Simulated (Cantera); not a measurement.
Stirred combustor or abatement burner

A perfectly stirred reactor is fed with 6.70 % C₂H₆, 19.6 % O₂, 73.7 % N₂, at 3.20 bar; it is adiabatic with a 575 K inlet, and is followed from long to short residence time, starting on the burning branch (τ in s: 0.091, 0.042, 0.019, 0.009, 0.0042, 0.0019, 0.00089, 0.00041, 0.00019, 8.8e-05, 4.1e-05, 1.9e-05).

Computed with Cantera and GRI-Mech 3.0 (53 species, 325 reactions).

```
τ (s)    T (K)    x C₂H₆      x O₂    x HO₂  x CH₂CO    x C₂H₂    x H₂    x HCN
-------  -----  --------  --------  -------  -------  --------  ------  -------
0.091     2373   8.31e-8  0.000284  1.36e-7  4.19e-8   1.51e-6  0.0208  8.64e-7
0.042     2369   1.76e-7  0.000366  1.78e-7  8.64e-8   2.84e-6  0.0209  1.57e-6
0.019     2363   3.75e-7  0.000520  2.63e-7  1.75e-7   5.01e-6  0.0210  2.65e-6
0.0090    2353   7.51e-7  0.000768  4.09e-7  3.30e-7   7.96e-6  0.0213  3.96e-6
0.0042    2339   1.51e-6   0.00117  6.64e-7  6.08e-7   1.20e-5  0.0216  5.55e-6
0.0019    2319   3.06e-6   0.00182  1.09e-6  1.13e-6   1.76e-5  0.0220  7.43e-6
0.00089   2294   6.01e-6   0.00272  1.72e-6  2.07e-6   2.48e-5  0.0227  9.48e-6
0.00041   2263   1.20e-5   0.00399  2.66e-6  3.94e-6   3.54e-5  0.0234  1.20e-5
0.00019   2225   2.43e-5   0.00573  4.04e-6  7.73e-6   5.27e-5  0.0243  1.55e-5
8.8e-5    2182   5.19e-5   0.00830  6.35e-6  1.61e-5   8.74e-5  0.0251  2.12e-5
4.1e-5    2123  0.000126    0.0131  1.17e-5  3.85e-5  0.000182  0.0260  3.12e-5
1.9e-5     575    0.0670     0.196   <1e-12   <1e-12    <1e-12  <1e-12   <1e-12
```
x: mole fraction; the columns are a selection and need not sum to one.
